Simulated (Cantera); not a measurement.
A perfectly stirred reactor is fed with C2H4 : O2 : N2 = 1 : 7.14 : 26.9 (molar parts), equivalence ratio 0.42, at 4500 Torr; it is adiabatic with a 575 K inlet, and is followed from long to short residence time, starting on the burning branch (τ in s: 0.044, 0.022, 0.011, 0.0055, 0.0028, 0.0014, 0.00069, 0.00035, 0.00017, 8.7e-05, 4.3e-05, 2.2e-05, 1.1e-05).

Model: GRI-Mech 3.0 (53 species, 325 reactions), integrated in Cantera. GRI-Mech 3.0 was tuned for natural gas; its chemistry of ethylene as a main component is partial and can be far from experiment.

Problem. What does this change do: pressure from 4500 Torr to 760 Torr?

Solution. 
```csv
quantity,before,after
"blow-out, bracketed by the residence times tried","burning at 0.350 ms, out at 0.170 ms","burning at 0.170 ms, out at 87.0 µs"
x(C2H4) at τ = 44.0 ms,8.64e-6,1.04e-5
x(O2) at τ = 44.0 ms,0.118,0.118
x(CH2CO) at τ = 44.0 ms,5.52e-6,7.36e-6
x(H2O2) at τ = 44.0 ms,1.11e-7,1.13e-7
x(C2H) at τ = 44.0 ms,3.50e-10,7.25e-10
x(C2H4) at τ = 0.690 ms,0.000119,0.000124
x(O2) at τ = 0.690 ms,0.121,0.121
x(CH2CO) at τ = 0.690 ms,8.70e-5,7.15e-5
x(H2O2) at τ = 0.690 ms,7.73e-7,7.18e-7
x(C2H) at τ = 0.690 ms,2.99e-9,4.03e-9
```
